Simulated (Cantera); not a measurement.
Input (Python, Cantera) and output of one run.

```python
import numpy as np
import cantera as ct

gas_names = [...]  # 87 gases of nasa_gas.yaml made of C, H, Si
cond_names = """
    C(gr) C6H6(L) C7H8(L) C8H18(L),n-octa Si(cr) Si(L) SiC(b)
""".split()


# ... load() reads the species with a 1 bar reference pressure and builds the phases ...
atoms = {
    'CH3SiH3': {'C': 1, 'H': 6, 'Si': 1},
    'CH4': {'C': 1, 'H': 4},
    'H2': {'H': 2},
    'C3H8': {'C': 3, 'H': 8},
}
top_T = {'C(gr)': 4500, 'SiC(b)': 3050}  # K; cautious upper limits of use, not melting points


# ... equilibrate(T, P, feed) seeds the gas with the atoms and calls Mixture.equilibrate('TP', solver="vcs", rtol=1e-11, max_steps=5000) ...
results = []
feed = {'CH3SiH3': 1, 'CH4': 0.013, 'H2': 36, 'C3H8': 0.0058}  # mol
for P in [100, 240, 560, 1300, 3200, 7500, 18000, 42000, 100000]:
    for T in [925, 975, 1025, 1075, 1125, 1175, 1225, 1275, 1325, 1375, 1425, 1475, 1525, 1575]:
        mix = equilibrate(T, P, feed)
        results.append((T, P, feed, dict(zip(mix.species_names, mix.species_moles))))

for T, P, feed, n in results:
    print(f"{T:7g} {P:10.4g}  " + (" + ".join(c for c in cond_names if n.get(c, 0) > 1e-12) or "gas only"))
```

Output:

```
    925        100  C(gr) + SiC(b)
    975        100  C(gr) + SiC(b)
   1025        100  C(gr) + SiC(b)
   1075        100  C(gr) + SiC(b)
   1125        100  C(gr) + SiC(b)
   1175        100  C(gr) + SiC(b)
   1225        100  C(gr) + SiC(b)
   1275        100  C(gr) + SiC(b)
   1325        100  C(gr) + SiC(b)
   1375        100  C(gr) + SiC(b)
   1425        100  C(gr) + SiC(b)
   1475        100  C(gr) + SiC(b)
   1525        100  C(gr) + SiC(b)
   1575        100  C(gr) + SiC(b)
    925        240  C(gr) + SiC(b)
    975        240  C(gr) + SiC(b)
   1025        240  C(gr) + SiC(b)
   1075        240  C(gr) + SiC(b)
   1125        240  C(gr) + SiC(b)
   1175        240  C(gr) + SiC(b)
   1225        240  C(gr) + SiC(b)
   1275        240  C(gr) + SiC(b)
   1325        240  C(gr) + SiC(b)
   1375        240  C(gr) + SiC(b)
   1425        240  C(gr) + SiC(b)
   1475        240  C(gr) + SiC(b)
   1525        240  C(gr) + SiC(b)
   1575        240  C(gr) + SiC(b)
    925        560  SiC(b)
    975        560  C(gr) + SiC(b)
   1025        560  C(gr) + SiC(b)
   1075        560  C(gr) + SiC(b)
   1125        560  C(gr) + SiC(b)
   1175        560  C(gr) + SiC(b)
   1225        560  C(gr) + SiC(b)
   1275        560  C(gr) + SiC(b)
   1325        560  C(gr) + SiC(b)
   1375        560  C(gr) + SiC(b)
   1425        560  C(gr) + SiC(b)
   1475        560  C(gr) + SiC(b)
   1525        560  C(gr) + SiC(b)
   1575        560  C(gr) + SiC(b)
    925       1300  SiC(b)
    975       1300  SiC(b)
   1025       1300  SiC(b)
   1075       1300  C(gr) + SiC(b)
   1125       1300  C(gr) + SiC(b)
   1175       1300  C(gr) + SiC(b)
   1225       1300  C(gr) + SiC(b)
   1275       1300  C(gr) + SiC(b)
   1325       1300  C(gr) + SiC(b)
   1375       1300  C(gr) + SiC(b)
   1425       1300  C(gr) + SiC(b)
   1475       1300  C(gr) + SiC(b)
   1525       1300  C(gr) + SiC(b)
   1575       1300  C(gr) + SiC(b)
    925       3200  SiC(b)
    975       3200  SiC(b)
   1025       3200  SiC(b)
   1075       3200  SiC(b)
   1125       3200  SiC(b)
   1175       3200  C(gr) + SiC(b)
   1225       3200  C(gr) + SiC(b)
   1275       3200  C(gr) + SiC(b)
   1325       3200  C(gr) + SiC(b)
   1375       3200  C(gr) + SiC(b)
   1425       3200  C(gr) + SiC(b)
   1475       3200  C(gr) + SiC(b)
   1525       3200  C(gr) + SiC(b)
   1575       3200  C(gr) + SiC(b)
    925       7500  SiC(b)
    975       7500  SiC(b)
   1025       7500  SiC(b)
   1075       7500  SiC(b)
   1125       7500  SiC(b)
   1175       7500  SiC(b)
   1225       7500  SiC(b)
   1275       7500  C(gr) + SiC(b)
   1325       7500  C(gr) + SiC(b)
   1375       7500  C(gr) + SiC(b)
   1425       7500  C(gr) + SiC(b)
   1475       7500  C(gr) + SiC(b)
   1525       7500  C(gr) + SiC(b)
   1575       7500  C(gr) + SiC(b)
    925    1.8e+04  SiC(b)
    975    1.8e+04  SiC(b)
   1025    1.8e+04  SiC(b)
   1075    1.8e+04  SiC(b)
   1125    1.8e+04  SiC(b)
   1175    1.8e+04  SiC(b)
   1225    1.8e+04  SiC(b)
   1275    1.8e+04  SiC(b)
   1325    1.8e+04  SiC(b)
   1375    1.8e+04  SiC(b)
   1425    1.8e+04  C(gr) + SiC(b)
   1475    1.8e+04  C(gr) + SiC(b)
   1525    1.8e+04  C(gr) + SiC(b)
   1575    1.8e+04  C(gr) + SiC(b)
    925    4.2e+04  SiC(b)
    975    4.2e+04  SiC(b)
   1025    4.2e+04  SiC(b)
   1075    4.2e+04  SiC(b)
   1125    4.2e+04  SiC(b)
   1175    4.2e+04  SiC(b)
   1225    4.2e+04  SiC(b)
   1275    4.2e+04  SiC(b)
   1325    4.2e+04  SiC(b)
   1375    4.2e+04  SiC(b)
   1425    4.2e+04  SiC(b)
   1475    4.2e+04  SiC(b)
   1525    4.2e+04  SiC(b)
   1575    4.2e+04  SiC(b)
    925      1e+05  SiC(b)
    975      1e+05  SiC(b)
   1025      1e+05  SiC(b)
   1075      1e+05  SiC(b)
   1125      1e+05  SiC(b)
   1175      1e+05  SiC(b)
   1225      1e+05  SiC(b)
   1275      1e+05  SiC(b)
   1325      1e+05  SiC(b)
   1375      1e+05  SiC(b)
   1425      1e+05  SiC(b)
   1475      1e+05  SiC(b)
   1525      1e+05  SiC(b)
   1575      1e+05  SiC(b)
```

Cantera equilibrium calculation (NASA polynomials, part measured and part estimated; ideal gas, pure solids and liquids). The feed counts by its element totals alone.
